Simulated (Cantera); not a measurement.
An adiabatic, constant-pressure homogeneous reactor starts with C2H4 : O2 : N2 = 1 : 4.92 : 14.8 (molar parts), equivalence ratio 0.61, at 1550 K and 180000 Pa.

Computed with Cantera and GRI-Mech 3.0 (53 species, 325 reactions). GRI-Mech 3.0 was tuned for natural gas; its chemistry of ethylene as a main component is partial and can be far from experiment.

Q: Predict: time of steepest temperature rise; temperature at 0.200 s; equilibrium temperature; x(O2) at 0.200 s; x(HCO) at 0.200 s; x(CO) at 0.200 s; x(N2O) at 0.200 s.

A: 
```
Item                                                                 Value
---------------------------------  ---------------------------------------
time of steepest temperature rise                                  17.0 µs
temperature at 0.200 s                                              2749 K
equilibrium temperature                                             2749 K
x(O2) at 0.200 s                     0.0847 (gas-phase equilibrium 0.0847)
x(HCO) at 0.200 s                  1.27e-8 (gas-phase equilibrium 1.27e-8)
x(CO) at 0.200 s                     0.0225 (gas-phase equilibrium 0.0225)
x(N2O) at 0.200 s                  1.42e-6 (gas-phase equilibrium 1.42e-6)
```
